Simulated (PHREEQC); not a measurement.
PHREEQC input (ion-association model, phreeqc.dat):

```
SOLUTION_MASTER_SPECIES
  Tma  Tma+  0  Tma  74.145  # tetramethylammonium, taken as a free cation
SOLUTION_SPECIES
  Tma+ = Tma+
    -log_k 0
    -gamma 4.0 0
SOLUTION 1
  temp 25
  units mol/kgw
  pH 7 charge
  F 0.003
  Tma 0.0011
  Cl 0.0073
END
```

Output (species under 1e-08 mol/kgw left out):

```
Initial solution 1.

-----------------------------Solution composition------------------------------

	Elements           Molality       Moles

	Cl                7.300e-03   7.300e-03
	F                 3.000e-03   3.000e-03
	Tma               1.100e-03   1.100e-03

----------------------------Description of solution----------------------------

                                       pH  =   2.221      Charge balance
                                       pe  =   4.000
    Specific Conductance (µS/cm,  25°C)  = 2682
                        Density (g/cm³)  =   0.99728
                               Volume (L)  =   1.00313
                        Activity of water  =   1.000
                 Ionic strength (mol/kgw)  =   7.628e-03
                       Mass of water (kg)  =   1.000e+00
                 Total alkalinity (eq/kg)  =  -9.200e-03
                       Temperature (°C)  =  25.00
                  Electrical balance (eq)  =  -1.518e-18
 Percent error, 100*(Cat-|An|)/(Cat+|An|)  =  -0.00
                               Iterations  =   8
                                  Total H  = 1.110216e+02
                                  Total O  = 5.550622e+01

----------------------------Distribution of species----------------------------

                                               Log       Log       Log    mole V
   Species          Molality    Activity  Molality  Activity     Gamma  cm³/mol

   H+              6.528e-03   6.017e-03    -2.185    -2.221    -0.035      0.00
   H2O             5.551e+01   9.997e-01     1.744    -0.000     0.000     18.07
Cl            7.300e-03
   Cl-             7.300e-03   6.654e-03    -2.137    -2.177    -0.040     18.13
F             3.000e-03
   HF              2.668e-03   2.673e-03    -2.574    -2.573     0.001     12.50
   F-              3.251e-04   2.962e-04    -3.488    -3.528    -0.040     -1.26
   HF2-            3.329e-06   3.038e-06    -5.478    -5.517    -0.040     22.11
Tma           1.100e-03
   Tma+            1.100e-03   1.003e-03    -2.959    -2.999    -0.040     (0)

------------------------------Saturation indices-------------------------------

  Phase               SI** log IAP   log K(298 K,   1 atm)

  H2(g)           -12.49    -15.59   -3.10  H2
  H2O(g)           -1.50     -0.00    1.50  H2O
  O2(g)           -58.31    -61.20   -2.89  O2

**For a gas, SI = log10(fugacity). Fugacity = pressure * phi / 1 atm.
  For ideal gases, phi = 1.
```

This is a speciation only: nothing precipitates in the calculation. Species that the database lacks are ignored. (CH3)4N+ isn't in the database: it is added as a free cation with an ion size of 4 Å. Rows of some solids may be left out of the saturation table. The pe isn't typed and stays at its default of 4, so the indices of metals, sulfur and redox gases mean little. The printed conductance leaves out ions that have no diffusion coefficient in the database.
